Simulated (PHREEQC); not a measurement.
# Silver or lead bath

Dissolve 9e-05 mol Ag2SO4, 0.21 mol KBr and 0.37 mol Na2SO4 per kg of water at 25 °C. Closed to the air; pH follows from the charge balance.

Computed with PHREEQC (ion-association model, wateq4f.dat).

Q: Give the saturation index SI = log(IAP/K) of Mirabilite (Na2SO4:10H2O), Bromyrite (AgBr), before anything precipitates. Which could form?

A: Mirabilite -1.16; Bromyrite +0.93. Supersaturated: Bromyrite. (pH 7.29.)

The ionic strength is past about 0.7 mol/kgw, beyond the range of this activity model, so the values are rough.
